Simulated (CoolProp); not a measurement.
The fluid at 293.15 K and 2.75 MPa flows at 0.38 m/s in a round tube of 4.6 mm bore and 1.5 µm roughness, fully developed (64/Re and Nu = 3.66 if laminar; Colebrook and Gnielinski if turbulent). The same conditions are run with several fluids, on thermodynamics alone (safety and materials aside).

Computed with CoolProp (reference Helmholtz-energy equation of state of each fluid (R1234yf: Lemmon 2022; n-butane: Bücker 2006; R152A: Outcalt 1996; n-pentane: Thol 2019; R1234ze(E): Thol 2016)).

Q: Rank R1234yf, n-butane, R152A, n-pentane, R1234ze(E) by Reynolds number, highest first.

A: R1234yf (12000), R1234ze(E) (9960), R152A (9060), n-butane (5930), n-pentane (5600)

| fluid | Darcy friction factor | pressure drop (Pa/m) | heat-transfer coefficient (W/(m² K)) | mass flow (kg/h) |
|---|---|---|---|---|
| R1234yf | 0.0300 | 528 | 1020 | 25.5 |
| n-butane | 0.0360 | 329 | 895 | 13.2 |
| R152A | 0.0322 | 464 | 1180 | 20.9 |
| n-pentane | 0.0366 | 361 | 907 | 14.3 |
| R1234ze(E) | 0.0314 | 587 | 1030 | 27.1 |

Transport values come from each fluid's own correlations; those of R1234yf, R152A, n-pentane, R1234ze(E) are estimates that may be off by 10 % or more.
